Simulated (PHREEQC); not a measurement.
A made-up water analysis in mg/kgw, 25 °C, pH 5.98, pe 0:

| constituent | mg/kgw |
|---|---|
| Na | 4.67 |
| K | 2.19 |
| Ca | 6.64 |
| Mg | 3.83 |
| Cl | 10.2 |
| S(6) as SO4 | 23.2 |
| Alkalinity as HCO3 | 6.81 |
| N(-3) as NH4 | 0.00178 |
| Fe(2) | 0.0664 |
| Li | 0.00121 |
| Ba | 0.108 |
| Si as SiO2 | 0.676 |

Valence states are taken as typed.

Equilibrium calculation in PHREEQC: ion-association model, phreeqc.dat.

Each row changes one thing in this solution. No solid was allowed to form.

| case | ionic strength (mol/kgw) | CO2 (mol/kgw) | SO4-2 (mol/kgw) | Mg+2 (mol/kgw) | HCO3- (mol/kgw) | MgSO4 (mol/kgw) | SI of Barite (BaSO4) | SI of Quartz (SiO2) |
|---|---|---|---|---|---|---|---|---|
| as made | 0.00142 | 0.000254 | 0.000230 | 0.000151 | 0.000112 | 5.87e-6 | -0.08 | -0.97 |
| temperature from 25 to 60 °C at the same typed pH | 0.00139 | 0.000219 | 0.000223 | 0.000145 | 0.000112 | 1.20e-5 | -0.36 | -1.43 |
| pH from 5.98 to 6.98 at the same alkalinity | 0.00142 | 2.51e-5 | 0.000230 | 0.000151 | 0.000111 | 5.87e-6 | -0.08 | -0.97 |
| pH from 5.98 to 6.28 at the same alkalinity | 0.00142 | 0.000126 | 0.000230 | 0.000151 | 0.000112 | 5.87e-6 | -0.08 | -0.97 |
| N(-3) from 0.00178 to 0.00089 mg/kgw | 0.00142 | 0.000254 | 0.000230 | 0.000151 | 0.000112 | 5.87e-6 | -0.08 | -0.97 |
| all concentrations times 4 at the same typed pH | 0.00539 | 0.000963 | 0.000850 | 0.000566 | 0.000442 | 6.12e-5 | +0.91 | -0.37 |

Some of these states are supersaturated (in Barite, for instance). Away from 25 °C the constants follow the database's enthalpies or fits; those with neither stay at their 25 °C values.
